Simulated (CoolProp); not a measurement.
A single-stage vapour-compression cycle with the fluid: evaporating at 246.15 K (dew point), condensing at 316.15 K (bubble point), superheat 2 K, subcooling 5 K, compressor efficiency 0.65, no pressure losses. The same conditions are run with several fluids, on thermodynamics alone (safety and materials aside).

Computed with CoolProp (reference Helmholtz-energy equation of state of each fluid (CH2F2 (R32): Tillner-Roth 1997; R245fa: Akasaka 2015; R1234ze(E): Thol 2016; R1233zd(E): Akasaka 2022; R407C: Lemmon 2003; R152A: Outcalt 1996)). Blends and air are pseudo-pure fits.

| fluid | cooling COP | pressure ratio | discharge temperature (K) | refrigerating effect (kJ/kg) | volumetric capacity (kJ/m³) |
|---|---|---|---|---|---|
| CH2F2 (R32) | 1.62 | 8.62 | 425.6 | 238 | 2020 |
| R245fa | [?] | 21.0 | 345.0 | [?] | 118 |
| R1234ze(E) | 1.62 | 11.8 | 341.1 | 115 | 461 |
| R1233zd(E) | 1.79 | 18.7 | [?] | 142 | 115 |
| R407C | [?] | 11.8 | [?] | 140 | 980 |
| R152A | 1.75 | 11.1 | [?] | 222 | [?] |

Question: Some entries are withheld; supply them.

Answer: 
- R245fa, cooling COP: 1.73
- R245fa, refrigerating effect (kJ/kg): 137
- R1233zd(E), discharge temperature (K): 354.0
- R407C, cooling COP: 1.45
- R407C, discharge temperature (K): 377.8
- R152A, discharge temperature (K): 378.8
- R152A, volumetric capacity (kJ/m³): 655
